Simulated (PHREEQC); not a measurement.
**Alkaline etch or developer: speciation**

Solution (25 °C): 0.0015 mol/kgw NH3 and 0.16 mol/kgw Na2CO3. Closed to the air; pH follows from the charge balance.

All values are PHREEQC results (ion-association model, wateq4f.dat), not measurements.

Question: Give the saturation index SI = log(IAP/K) of Natron (Na2CO3:10H2O), Nahcolite (NaHCO3), before anything precipitates. Which could form?

Answer: Natron -1.97; Nahcolite -2.91. All of them are undersaturated. (pH 11.31.)
